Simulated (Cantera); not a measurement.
Thermodynamics of silicon carbide growth, feed CH3SiH3 + C2H4 + H2

Charge: 1 mol CH3SiH3, 0.43 mol C2H4, 820 mol H2.

These are equilibrium values from Cantera (NASA tables, ideal gas, pure condensed phases), not measurements of a reactor. Candidate condensed phases: C, C6H6, C7H8, C8H18, Si, SiC; 87 gas species. The feed counts by its element totals alone. Rates play no part.

Map the stable condensed phases over T = 1900, 1950, 2000, 2050, 2100, 2150, 2200, 2250, 2300 K and P in Pa = 100, 240, 560, 1300, 3200, 7500, 18000, 42000, 100000.


```
T in K \ P in Pa
            100    240    560   1300   3200   7500  18000  42000 100000
   2300       A      A      A      A      A      A      A      B      B
   2250       A      A      A      A      A      A      B      B      B
   2200       A      A      A      A      A      B      B      B      B
   2150       A      A      A      A      B      B      B      B      B
   2100       A      A      A      B      B      B      B      B      B
   2050       C      C      B      B      B      B      B      B      B
   2000       C      D      B      B      B      B      B      B      B
   1950       C      D      D      D      B      B      B      B      B
   1900       D      D      D      D      D      D      D      D      B
```
A: gas only; B: SiC; C: C; D: C + SiC.
